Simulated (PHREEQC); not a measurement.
PHREEQC input (ion-association model, phreeqc.dat):

```
SOLUTION 1
  temp 25
  units mol/kgw
  pH 7 charge
  F 0.246
  N(-3) 0.12
  Si 4.9e-06
END
```

Output (species under 1e-08 mol/kgw left out):

```
Initial solution 1.

-----------------------------Solution composition------------------------------

	Elements           Molality       Moles

	F                 2.460e-01   2.460e-01
	N(-3)             1.200e-01   1.200e-01
	Si                4.900e-06   4.900e-06

----------------------------Description of solution----------------------------

                                       pH  =   3.020      Charge balance
                                       pe  =   4.000
    Specific Conductance (µS/cm,  25°C)  = 11699
                        Density (g/cm³)  =   1.00003
                               Volume (L)  =   1.00693
                        Activity of water  =   0.994
                 Ionic strength (mol/kgw)  =   1.212e-01
                       Mass of water (kg)  =   1.000e+00
                 Total alkalinity (eq/kg)  =  -1.260e-01
                       Temperature (°C)  =  25.00
                  Electrical balance (eq)  =  -7.231e-17
 Percent error, 100*(Cat-|An|)/(Cat+|An|)  =  -0.00
                               Iterations  =  21
                                  Total H  = 1.116184e+02
                                  Total O  = 5.550622e+01

----------------------------Distribution of species----------------------------

                                               Log       Log       Log    mole V
   Species          Molality    Activity  Molality  Activity     Gamma  cm³/mol

   H+              1.169e-03   9.556e-04    -2.932    -3.020    -0.087      0.00
   H2O             5.551e+01   9.943e-01     1.744    -0.002     0.000     18.07
F             2.460e-01
   HF              9.302e-02   9.566e-02    -1.031    -1.019     0.012     12.50
   F-              8.937e-02   6.674e-02    -1.049    -1.176    -0.127     -1.02
   HF2-            3.179e-02   2.450e-02    -1.498    -1.611    -0.113     22.36
   SiF6-2          4.900e-06   1.731e-06    -5.310    -5.762    -0.452     43.77
N(-3)         1.200e-01
   NH4+            1.200e-01   8.732e-02    -0.921    -1.059    -0.138     18.19
   NH3             5.064e-08   5.207e-08    -7.296    -7.283     0.012     24.42
Si            4.900e-06
   SiF6-2          4.900e-06   1.731e-06    -5.310    -5.762    -0.452     43.77

------------------------------Saturation indices-------------------------------

  Phase               SI** log IAP   log K(298 K,   1 atm)

  Chalcedony      -13.26    -16.81   -3.55  SiO2
  H2(g)           -14.09    -17.19   -3.10  H2
  H2O(g)           -1.51     -0.00    1.50  H2O
  NH3(g)           -9.08     -7.28    1.80  NH3
  O2(g)           -55.11    -58.01   -2.89  O2
  Quartz          -12.83    -16.81   -3.98  SiO2
  SiO2(a)         -14.10    -16.81   -2.71  SiO2

**For a gas, SI = log10(fugacity). Fugacity = pressure * phi / 1 atm.
  For ideal gases, phi = 1.
```

No solid was allowed to form. SiF6-2 is the database's only silicon fluoride. Rows of some solids may be left out of the saturation table. The pe isn't typed and stays at its default of 4, so the indices of metals, sulfur and redox gases mean little. The printed conductance leaves out ions that have no diffusion coefficient in the database.
